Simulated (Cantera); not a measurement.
Cantera run:

```python
import numpy as np
import cantera as ct

gas_names = """
    O2 CrO3 N2 NO2 O
""".split()
cond_names = """
    Cr2O3(s) Cr2O3(L) Cr(cr) Cr(L) CrN(s)
""".split()


# ... load() reads the species with a 1 bar reference pressure and builds the phases ...
species = {s.name: s for s in load("nasa_gas.yaml", gas_names) + load("nasa_condensed.yaml", cond_names)}
# Each term lists the table entries of one substance; the one whose range holds T is used.
reactions = {
    '3 O2(g) + 2 Cr2O3 = 4 CrO3(g)':
        [(-3, ['O2']), (-2, ['Cr2O3(s)', 'Cr2O3(L)']), (4, ['CrO3'])],
    '4 Cr2O3 + 3 N2(g) = 6 NO2(g) + 8 Cr':
        [(-4, ['Cr2O3(s)', 'Cr2O3(L)']), (-3, ['N2']), (6, ['NO2']), (8, ['Cr(cr)', 'Cr(L)'])],
    'Cr2O3 + 2 NO2(g) = 7 O(g) + 2 CrN':
        [(-1, ['Cr2O3(s)', 'Cr2O3(L)']), (-2, ['NO2']), (7, ['O']), (2, ['CrN(s)'])],
}


def pick(names, T):
    return next(species[n] for n in names if species[n].thermo.min_temp <= T <= species[n].thermo.max_temp)


results = []
for label, terms in reactions.items():
    print(label)
    print("     T/K   dH/kJ  dS/(J/K)   dG/kJ   log10 K")
    for T in [300, 1348, 1423, 1498, 1573, 1648, 1723, 1798, 1873]:
        used = [(nu, pick(names, T)) for nu, names in terms]
        dH = sum(nu * s.thermo.h(T) for nu, s in used) / 1e6
        dS = sum(nu * s.thermo.s(T) for nu, s in used) / 1e3
        dG = dH - T * dS / 1e3
        logK = -dG * 1e6 / (ct.gas_constant * T * np.log(10))
        results.append((label, T, dH, dS, dG, logK, [s.name for _, s in used]))
        print(f"{T:8g} {dH:8.1f} {dS:8.1f} {dG:8.1f} {logK:8.2f}")
```

It prints:

```
3 O2(g) + 2 Cr2O3 = 4 CrO3(g)
     T/K   dH/kJ  dS/(J/K)   dG/kJ   log10 K
     300   1098.5    289.1   1011.7  -176.16
    1348   1046.8    208.4    765.9   -29.68
    1423   1043.2    205.8    750.3   -27.54
    1498   1039.5    203.3    735.0   -25.63
    1573   1035.7    200.8    719.9   -23.90
    1648   1031.7    198.3    704.9   -22.34
    1723   1027.7    195.9    690.1   -20.92
    1798   1023.5    193.6    675.5   -19.62
    1873   1019.3    191.2    661.1   -18.44
4 Cr2O3 + 3 N2(g) = 6 NO2(g) + 8 Cr
     T/K   dH/kJ  dS/(J/K)   dG/kJ   log10 K
     300   4745.2    734.9   4524.7  -787.81
    1348   4691.0    633.3   3837.4  -148.69
    1423   4692.2    634.1   3789.8  -139.11
    1498   4694.2    635.5   3742.2  -130.49
    1573   4697.1    637.4   3694.5  -122.68
    1648   4700.7    639.6   3646.6  -115.58
    1723   4705.2    642.3   3598.6  -109.09
    1798   4710.6    645.3   3550.3  -103.14
    1873   4716.8    648.7   3501.7   -97.66
Cr2O3 + 2 NO2(g) = 7 O(g) + 2 CrN
     T/K   dH/kJ  dS/(J/K)   dG/kJ   log10 K
     300   2576.4    642.1   2383.8  -415.05
    1348   2607.4    695.5   1669.8   -64.70
    1423   2608.5    696.4   1617.6   -59.38
    1498   2609.6    697.1   1565.3   -54.58
    1573   2610.6    697.7   1513.0   -50.24
    1648   2611.6    698.3   1460.7   -46.30
    1723   2612.5    698.9   1408.3   -42.69
    1798   2613.4    699.4   1355.8   -39.39
    1873   2614.3    699.9   1303.4   -36.35
```

Cantera with NASA thermochemical tables; ideal gases at 1 bar, condensed phases pure. Condensed species are held in their standard states even where they would react or evaporate.
